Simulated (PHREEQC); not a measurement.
## Acid rinse or clean (model solution)

Solution (25 °C): 0.0011 mol/kgw H2SO4, 5.9e-05 mol/kgw FeCl3 and 0.006 mol/kgw MnSO4. Closed to the air; pH follows from the charge balance.

Equilibrium calculation in PHREEQC: ion-association model, phreeqc.dat.

Task: Give the saturation index SI = log(IAP/K) of Goethite (FeOOH), Fe(OH)3(a) (Fe(OH)3), Hematite (Fe2O3), before anything precipitates. Which could form?

Result: Goethite +3.52; Fe(OH)3(a) -2.37; Hematite +9.04. Supersaturated: Goethite, Hematite. (pH 2.82.)
